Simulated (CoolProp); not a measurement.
A simple Rankine cycle with diethyl ether: condensing at 322.15 K, boiler at 1.3 MPa, turbine inlet 408.1 K, turbine efficiency 0.75, pump efficiency 0.8, no recuperator. Each further row changes one setting.

Values from CoolProp's reference Helmholtz-energy equation of state, Thol 2014.

```tsv
case	thermal efficiency (%)	net work (kJ/kg)	heat in (kJ/kg)	turbine exit temperature (K)	volume ratio over the turbine
as stated	11.8	55.3	469	358.9	8.85
turbine inlet 428.1 K	11.7	60.4	517	(withheld)	8.44
condensing temperature 314.15 K	(withheld)	62.6	488	354.2	(withheld)
boiler pressure 0.91 MPa	10.1	49.0	485	371.1	5.73
turbine efficiency 0.65	10.2	47.7	469	362.9	8.96
```

Q: Some entries are withheld; supply them.

A: 
- turbine inlet 428.1 K, turbine exit temperature (K): 381.5
- condensing temperature 314.15 K, thermal efficiency (%): 12.8
- condensing temperature 314.15 K, volume ratio over the turbine: 11.5
